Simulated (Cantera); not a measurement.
An isothermal, constant-pressure homogeneous reactor starts with 15.6 % CH4, 84.4 % H2O, at 1700 K and 0.420 bar.

Cantera simulation using GRI-Mech 3.0 (53 species, 325 reactions); the numbers are that mechanism's predictions, not measurements.

One state of this run: x CH4 = 0.139; x H2O = 0.835; x O = 9.37e-9; x CH2CO = 3.62e-6; x H2O2 = 5.27e-11. x: mole fraction; the columns are a selection and need not sum to one.

### Question
Which value of t (s) does it belong to?
A) 1.84
B) 0.163
C) 0.00128
D) 0.000113

### Answer
C, 0.00128
